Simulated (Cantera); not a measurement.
# Equilibrium for carbon deposition, reforming and gasification: CH3OH + H2 + NH3

Feed: 1 mol CH3OH, a varied amount of H2, 1.2 mol NH3, at 0.430 bar.

Equilibrium computed with Cantera from the NASA thermochemical tables; the gas is ideal and each condensed phase is pure. Candidate condensed phases: C, C6H6, C7H8, C8H18, H2O; 136 gas species. Rates play no part.

Stable condensed phases:

```
T in °C \ n(H2) in mol
           1 1.7 2.4 3.1 3.8 4.5 5.2 5.9
   1102    A   A   A   A   A   A   A   A
   1027    A   A   A   A   A   A   A   A
    952    A   A   A   A   A   A   A   A
    877    A   A   A   A   A   A   A   A
    802    A   A   A   A   A   A   A   A
    727    A   A   A   A   A   A   A   A
    652    B   B   A   A   A   A   A   A
    577    B   A   A   A   A   A   A   A
    502    A   A   A   A   A   A   A   A
    427    A   A   A   A   A   A   A   A
    352    A   A   A   A   A   A   A   A
```

A: gas only; B: C.
